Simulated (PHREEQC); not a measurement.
PHREEQC input (ion-association model, phreeqc.dat):

```
SOLUTION 1
  temp 12
  units mg/kgw
  pH 2.04
  pe 9.1
  Na 105 charge
  K 28.5
  Ca 151
  Mg 5.38
  Cl 78.9
  S(6) 1390 as SO4
  N(5) 0.213 as NO3
END
```

Output:

```
Initial solution 1.

-----------------------------Solution composition------------------------------

	Elements           Molality       Moles

	Ca                3.767e-03   3.767e-03
	Cl                2.225e-03   2.225e-03
	K                 7.289e-04   7.289e-04
	Mg                2.213e-04   2.213e-04
	N(5)              3.435e-06   3.435e-06
	Na                8.082e-03   8.082e-03  Charge balance
	S(6)              1.447e-02   1.447e-02

----------------------------Description of solution----------------------------

                                       pH  =   2.040
                                       pe  =   9.100
    Specific Conductance (µS/cm,  12°C)  = 3904
                        Density (g/cm³)  =   1.00109
                               Volume (L)  =   1.00076
                        Activity of water  =   0.999
                 Ionic strength (mol/kgw)  =   3.696e-02
                       Mass of water (kg)  =   1.000e+00
                 Total alkalinity (eq/kg)  =  -1.438e-02
                       Temperature (°C)  =  12.00
                  Electrical balance (eq)  =   5.003e-14
 Percent error, 100*(Cat-|An|)/(Cat+|An|)  =   0.00
                               Iterations  =   8
                                  Total H  = 1.110268e+02
                                  Total O  = 5.556411e+01

----------------------------Distribution of species----------------------------

                                               Log       Log       Log    mole V
   Species          Molality    Activity  Molality  Activity     Gamma  cm³/mol

   H+              1.050e-02   9.120e-03    -1.979    -2.040    -0.061      0.00
   OH-             4.607e-13   3.843e-13   -12.337   -12.415    -0.079     -4.67
   H2O             5.551e+01   9.993e-01     1.744    -0.000     0.000     18.03
Ca            3.767e-03
   Ca+2            2.666e-03   1.379e-03    -2.574    -2.860    -0.286    -17.98
   CaSO4           1.039e-03   1.047e-03    -2.984    -2.980     0.004      6.90
   CaHSO4+         6.322e-05   5.320e-05    -4.199    -4.274    -0.075     (0)
   CaOH+           2.981e-14   2.508e-14   -13.526   -13.601    -0.075     (0)
Cl            2.225e-03
   Cl-             2.225e-03   1.862e-03    -2.653    -2.730    -0.078     17.64
H(0)          8.436e-26
   H2              4.218e-26   4.254e-26   -25.375   -25.371     0.004     28.62
K             7.289e-04
   K+              7.105e-04   5.935e-04    -3.148    -3.227    -0.078      8.62
   KSO4-           1.835e-05   1.556e-05    -4.736    -4.808    -0.072     33.77
Mg            2.213e-04
   Mg+2            1.571e-04   8.283e-05    -3.804    -4.082    -0.278    -20.93
   MgSO4           6.415e-05   6.470e-05    -4.193    -4.189     0.004      5.23
   MgOH+           1.130e-14   9.657e-15   -13.947   -14.015    -0.068     (0)
N(5)          3.435e-06
   NO3-            3.435e-06   2.852e-06    -5.464    -5.545    -0.081     28.10
Na            8.082e-03
   Na+             7.910e-03   6.680e-03    -2.102    -2.175    -0.073     -2.08
   NaSO4-          1.713e-04   1.453e-04    -3.766    -3.838    -0.072     15.31
   NaOH            2.546e-25   2.568e-25   -24.594   -24.590     0.004     (0)
O(0)          0.000e+00
   O2              0.000e+00   0.000e+00   -46.029   -46.025     0.004     29.18
S(6)          1.447e-02
   SO4-2           9.301e-03   4.729e-03    -2.031    -2.325    -0.294     12.77
   HSO4-           3.813e-03   3.208e-03    -2.419    -2.494    -0.075     39.27
   CaSO4           1.039e-03   1.047e-03    -2.984    -2.980     0.004      6.90
   NaSO4-          1.713e-04   1.453e-04    -3.766    -3.838    -0.072     15.31
   MgSO4           6.415e-05   6.470e-05    -4.193    -4.189     0.004      5.23
   CaHSO4+         6.322e-05   5.320e-05    -4.199    -4.274    -0.075     (0)
   KSO4-           1.835e-05   1.556e-05    -4.736    -4.808    -0.072     33.77

------------------------------Saturation indices-------------------------------

  Phase               SI** log IAP   log K(285 K,   1 atm)

  Gypsum           -0.60     -5.19   -4.59  CaSO4:2H2O
  H2(g)           -22.31    -25.37   -3.06  H2
  H2O(g)           -1.85     -0.00    1.85  H2O
  Halite           -6.46     -4.91    1.56  NaCl
  O2(g)           -43.24    -46.02   -2.78  O2
  Sylvite          -6.79     -5.96    0.83  KCl

**For a gas, SI = log10(fugacity). Fugacity = pressure * phi / 1 atm.
  For ideal gases, phi = 1.
```

Precipitation was switched off in this run. Away from 25 °C the constants follow the database's enthalpies or fits; those with neither stay at their 25 °C values. Rows of some solids may be left out of the saturation table. Solids whose constants lack an enthalpy keep their 25 °C log K in the table.
